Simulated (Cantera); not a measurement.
A Cantera script and what it prints.

```python
import numpy as np
import cantera as ct

gas_names = """
    C CH CH2 CH3 CH4 C2 C2H C2H2,acetylene C2H2,vinylidene C2H3,vinyl C2H4 C2H5 C2H6 C3 C3H3,propargyl
    C3H4,allene C3H4,propyne C3H4,cyclo- C3H5,allyl C3H6,propylene C3H6,cyclo- C3H7,n-propyl
    C3H7,i-propyl C3H8 C4 C4H2 C4H4,1,3-cyclo- C4H6,butadiene C4H6,2-butyne C4H6,cyclo- C4H8,1-butene
    C4H8,cis2-buten C4H8,tr2-butene C4H8,isobutene C4H8,cyclo- C4H9,n-butyl C4H9,i-butyl C4H9,s-butyl
    C4H9,t-butyl C4H10,isobutane C4H10,n-butane C5 C5H6,1,3cyclo- C5H8,cyclo- C5H10,1-pentene
    C5H10,cyclo- C5H11,pentyl C5H11,t-pentyl C5H12,n-pentane C5H12,i-pentane CH3C(CH3)2CH3 C6H2
    C6H5,phenyl C6H6 C6H10,cyclo- C6H12,1-hexene C6H12,cyclo- C6H13,n-hexyl C7H7,benzyl C7H8
    C7H14,1-heptene C7H15,n-heptyl C7H16,n-heptane C8H8,styrene C8H10,ethylbenz C8H16,1-octene
    C8H17,n-octyl C8H18,isooctane C8H18,n-octane C9H19,n-nonyl C10H8,naphthale C10H21,n-decyl
    C12H9,o-bipheny C12H10,bipheny H H2 Si SiC SiC2 SiC4H12 SiH SiH2 SiH3 SiH4 Si2 Si2C Si3
""".split()
cond_names = """
    C(gr) C6H6(L) C7H8(L) C8H18(L),n-octa Si(cr) Si(L) SiC(b)
""".split()


def load(file, names, dense=False):
    # The tables refer to 1 bar. Condensed volumes are neglected.
    table = {s.name: s for s in ct.Species.list_from_file(file)}
    out = []
    for n in names:
        d = dict(table[n].input_data)
        d["thermo"] = dict(d["thermo"], **{"reference-pressure": 1e5})
        if dense:
            d["equation-of-state"] = {"model": "constant-volume", "density": "1e6 g/cm^3"}
        out.append(ct.Species.from_dict(d))
    return out


gas = ct.Solution(thermo="ideal-gas", species=load("nasa_gas.yaml", gas_names))
cond = {s.name: ct.Solution(thermo="fixed-stoichiometry", species=[s], name=s.name)
        for s in load("nasa_condensed.yaml", cond_names, dense=True)}
atoms = {
    'Si(CH3)4': {'Si': 1, 'C': 4, 'H': 12},
    'C2H2': {'C': 2, 'H': 2},
    'H2': {'H': 2},
}
top_T = {'C(gr)': 4500, 'SiC(b)': 3050}  # K; cautious upper limits of use, not melting points


def equilibrate(T, P, feed):
    n = {}
    for name, mol in feed.items():
        for a, k in atoms[name].items():
            n[a] = n.get(a, 0.0) + k * mol
    gas.TPX = T, P, n
    mass = sum(n.values()) * gas.mean_molecular_weight
    gas.equilibrate("TP")
    valid = [c for c in cond.values() if c.min_temp <= T <= top_T.get(c.name, c.max_temp)]
    mix = ct.Mixture([(gas, mass / gas.mean_molecular_weight)] + [(c, 0.0) for c in valid])
    mix.T, mix.P = T, P
    mix.equilibrate("TP", solver="vcs", rtol=1e-11, max_steps=5000)
    return mix


results = []
P = 610  # Pa
for T in [2100, 2125, 2150, 2175, 2200, 2225, 2250, 2275, 2300, 2325]:
    for m in [3.8, 6.2, 10, 16, 27, 43, 71, 110, 190, 300, 500, 810, 1300]:
        feed = {'Si(CH3)4': 1, 'C2H2': 0.81, 'H2': m}  # mol
        mix = equilibrate(T, P, feed)
        results.append((T, P, feed, dict(zip(mix.species_names, mix.species_moles))))

for T, P, feed, n in results:
    print(f"{T:7g} {feed['H2']:10.4g}  " + (" + ".join(c for c in cond_names if n.get(c, 0) > 1e-12) or "gas only"))
```

Result:

```
   2100        3.8  C(gr) + SiC(b)
   2100        6.2  C(gr) + SiC(b)
   2100         10  C(gr) + SiC(b)
   2100         16  C(gr) + SiC(b)
   2100         27  C(gr) + SiC(b)
   2100         43  C(gr) + SiC(b)
   2100         71  C(gr) + SiC(b)
   2100        110  C(gr) + SiC(b)
   2100        190  C(gr) + SiC(b)
   2100        300  C(gr) + SiC(b)
   2100        500  C(gr)
   2100        810  C(gr)
   2100       1300  C(gr)
   2125        3.8  C(gr) + SiC(b)
   2125        6.2  C(gr) + SiC(b)
   2125         10  C(gr) + SiC(b)
   2125         16  C(gr) + SiC(b)
   2125         27  C(gr) + SiC(b)
   2125         43  C(gr) + SiC(b)
   2125         71  C(gr) + SiC(b)
   2125        110  C(gr) + SiC(b)
   2125        190  C(gr) + SiC(b)
   2125        300  C(gr) + SiC(b)
   2125        500  C(gr)
   2125        810  C(gr)
   2125       1300  C(gr)
   2150        3.8  C(gr) + SiC(b)
   2150        6.2  C(gr) + SiC(b)
   2150         10  C(gr) + SiC(b)
   2150         16  C(gr) + SiC(b)
   2150         27  C(gr) + SiC(b)
   2150         43  C(gr) + SiC(b)
   2150         71  C(gr) + SiC(b)
   2150        110  C(gr) + SiC(b)
   2150        190  C(gr) + SiC(b)
   2150        300  C(gr)
   2150        500  C(gr)
   2150        810  C(gr)
   2150       1300  C(gr)
   2175        3.8  C(gr) + SiC(b)
   2175        6.2  C(gr) + SiC(b)
   2175         10  C(gr) + SiC(b)
   2175         16  C(gr) + SiC(b)
   2175         27  C(gr) + SiC(b)
   2175         43  C(gr) + SiC(b)
   2175         71  C(gr) + SiC(b)
   2175        110  C(gr) + SiC(b)
   2175        190  C(gr)
   2175        300  C(gr)
   2175        500  C(gr)
   2175        810  C(gr)
   2175       1300  gas only
   2200        3.8  C(gr) + SiC(b)
   2200        6.2  C(gr) + SiC(b)
   2200         10  C(gr) + SiC(b)
   2200         16  C(gr) + SiC(b)
   2200         27  C(gr) + SiC(b)
   2200         43  C(gr) + SiC(b)
   2200         71  C(gr) + SiC(b)
   2200        110  C(gr) + SiC(b)
   2200        190  C(gr)
   2200        300  C(gr)
   2200        500  C(gr)
   2200        810  C(gr)
   2200       1300  gas only
   2225        3.8  C(gr) + SiC(b)
   2225        6.2  C(gr) + SiC(b)
   2225         10  C(gr) + SiC(b)
   2225         16  C(gr) + SiC(b)
   2225         27  C(gr) + SiC(b)
   2225         43  C(gr) + SiC(b)
   2225         71  C(gr) + SiC(b)
   2225        110  C(gr)
   2225        190  C(gr)
   2225        300  C(gr)
   2225        500  C(gr)
   2225        810  C(gr)
   2225       1300  gas only
   2250        3.8  C(gr) + SiC(b)
   2250        6.2  C(gr) + SiC(b)
   2250         10  C(gr) + SiC(b)
   2250         16  C(gr) + SiC(b)
   2250         27  C(gr) + SiC(b)
   2250         43  C(gr) + SiC(b)
   2250         71  C(gr)
   2250        110  C(gr)
   2250        190  C(gr)
   2250        300  C(gr)
   2250        500  C(gr)
   2250        810  C(gr)
   2250       1300  gas only
   2275        3.8  C(gr) + SiC(b)
   2275        6.2  C(gr) + SiC(b)
   2275         10  C(gr) + SiC(b)
   2275         16  C(gr) + SiC(b)
   2275         27  C(gr) + SiC(b)
   2275         43  C(gr)
   2275         71  C(gr)
   2275        110  C(gr)
   2275        190  C(gr)
   2275        300  C(gr)
   2275        500  C(gr)
   2275        810  gas only
   2275       1300  gas only
   2300        3.8  C(gr) + SiC(b)
   2300        6.2  C(gr) + SiC(b)
   2300         10  C(gr) + SiC(b)
   2300         16  C(gr) + SiC(b)
   2300         27  C(gr)
   2300         43  C(gr)
   2300         71  C(gr)
   2300        110  C(gr)
   2300        190  C(gr)
   2300        300  C(gr)
   2300        500  C(gr)
   2300        810  gas only
   2300       1300  gas only
   2325        3.8  C(gr) + SiC(b)
   2325        6.2  C(gr) + SiC(b)
   2325         10  C(gr) + SiC(b)
   2325         16  C(gr)
   2325         27  C(gr)
   2325         43  C(gr)
   2325         71  C(gr)
   2325        110  C(gr)
   2325        190  C(gr)
   2325        300  C(gr)
   2325        500  C(gr)
   2325        810  gas only
   2325       1300  gas only
```

These are equilibrium values from Cantera (NASA tables, ideal gas, pure condensed phases), not measurements of a reactor.
